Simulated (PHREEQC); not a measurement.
PHREEQC input (ion-association model, phreeqc.dat):

```
SOLUTION 1
  temp 30
  units mol/kgw
  pH 7 charge
  P 0.13
  K 0.13
END
```

Output (species under 1e-12 mol/kgw left out):

```
Initial solution 1.

-----------------------------Solution composition------------------------------

	Elements           Molality       Moles

	K                 1.300e-01   1.300e-01
	P                 1.300e-01   1.300e-01

----------------------------Description of solution----------------------------

                                       pH  =   4.454      Charge balance
                                       pe  =   4.000
    Specific Conductance (µS/cm,  30°C)  = 12500
                        Density (g/cm³)  =   1.00766
                               Volume (L)  =   1.00996
                        Activity of water  =   0.996
                 Ionic strength (mol/kgw)  =   1.305e-01
                       Mass of water (kg)  =   1.000e+00
                 Total alkalinity (eq/kg)  =  -5.520e-10
                       Temperature (°C)  =  30.00
                  Electrical balance (eq)  =   1.289e-09
 Percent error, 100*(Cat-|An|)/(Cat+|An|)  =   0.00
                               Iterations  =   9
                                  Total H  = 1.112724e+02
                                  Total O  = 5.602622e+01

----------------------------Distribution of species----------------------------

                                               Log       Log       Log    mole V
   Species          Molality    Activity  Molality  Activity     Gamma  cm³/mol

   H+              4.320e-05   3.513e-05    -4.364    -4.454    -0.090      0.00
   OH-             5.628e-10   4.160e-10    -9.250    -9.381    -0.131     -3.48
   H2O             5.551e+01   9.956e-01     1.744    -0.002     0.000     18.09
K             1.300e-01
   K+              1.300e-01   9.650e-02    -0.886    -1.015    -0.129      9.43
   KHPO4-          4.406e-05   3.395e-05    -4.356    -4.469    -0.113     38.26
P             1.300e-01
   H2PO4-          1.289e-01   9.933e-02    -0.890    -1.003    -0.113     33.57
   H3PO4           5.287e-04   5.448e-04    -3.277    -3.264     0.013     47.66
   HPO4-2          5.279e-04   1.804e-04    -3.277    -3.744    -0.466      7.83
   KHPO4-          4.406e-05   3.395e-05    -4.356    -4.469    -0.113     38.26
   PO4-3           3.474e-11   2.554e-12   -10.459   -11.593    -1.134    -20.92

------------------------------Saturation indices-------------------------------

  Phase               SI** log IAP   log K(303 K,   1 atm)

  H2(g)           -16.97    -20.08   -3.11  H2
  H2O(g)           -1.38     -0.00    1.38  H2O
  O2(g)           -47.71    -50.64   -2.93  O2

**For a gas, SI = log10(fugacity). Fugacity = pressure * phi / 1 atm.
  For ideal gases, phi = 1.
```

Precipitation was switched off in this run. Rows of some solids may be left out of the saturation table. The pe isn't typed and stays at its default of 4, so the indices of metals, sulfur and redox gases mean little.
